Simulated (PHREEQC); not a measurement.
Part of a PHREEQC output (ion-association model, phreeqc.dat) (species under 1e-09 mol/kgw left out):

```
Initial solution 1.

-----------------------------Solution composition------------------------------

	Elements           Molality       Moles

	P                 2.300e-01   2.300e-01
	S(6)              8.500e-04   8.500e-04

----------------------------Description of solution----------------------------

                                       pH  =   1.433      Charge balance
                                       pe  =   4.000
    Specific Conductance (µS/cm,  25°C)  = 14394
                        Density (g/cm³)  =   1.00919
                               Volume (L)  =   1.01331
                        Activity of water  =   0.995
                 Ionic strength (mol/kgw)  =   4.321e-02
                       Mass of water (kg)  =   1.000e+00
                 Total alkalinity (eq/kg)  =  -2.317e-01
                       Temperature (°C)  =  25.00
                  Electrical balance (eq)  =  -3.669e-13
 Percent error, 100*(Cat-|An|)/(Cat+|An|)  =  -0.00
                               Iterations  =  12
                                  Total H  = 1.117041e+02
                                  Total O  = 5.642962e+01

----------------------------Distribution of species----------------------------

                                               Log       Log       Log    mole V
   Species          Molality    Activity  Molality  Activity     Gamma  cm³/mol

   H+              4.293e-02   3.691e-02    -1.367    -1.433    -0.066      0.00
   H2O             5.551e+01   9.953e-01     1.744    -0.002     0.000     18.07
P             2.300e-01
   H3PO4           1.882e-01   1.901e-01    -0.725    -0.721     0.004     47.41
   H2PO4-          4.181e-02   3.498e-02    -1.379    -1.456    -0.077     33.42
   HPO4-2          1.218e-07   5.884e-08    -6.914    -7.230    -0.316      7.38
S(6)          8.500e-04
   HSO4-           5.741e-04   4.762e-04    -3.241    -3.322    -0.081     40.44
   SO4-2           2.759e-04   1.327e-04    -3.559    -3.877    -0.318     15.18

------------------------------Saturation indices-------------------------------

  Phase               SI** log IAP   log K(298 K,   1 atm)

  H2(g)           -10.91    -14.02   -3.10  H2
  H2O(g)           -1.50     -0.00    1.50  H2O
  O2(g)           -61.46    -64.35   -2.89  O2

**For a gas, SI = log10(fugacity). Fugacity = pressure * phi / 1 atm.
  For ideal gases, phi = 1.
```

### Question
What share of the S does its main species hold, and what mean charge does dissolved S carry?

### Answer
HSO4- holds 68 % of the S; over all its species the charge per S is -1.32.

No solid was allowed to form. Rows of some solids may be left out of the saturation table. The pe isn't typed and stays at its default of 4, so the indices of metals, sulfur and redox gases mean little.
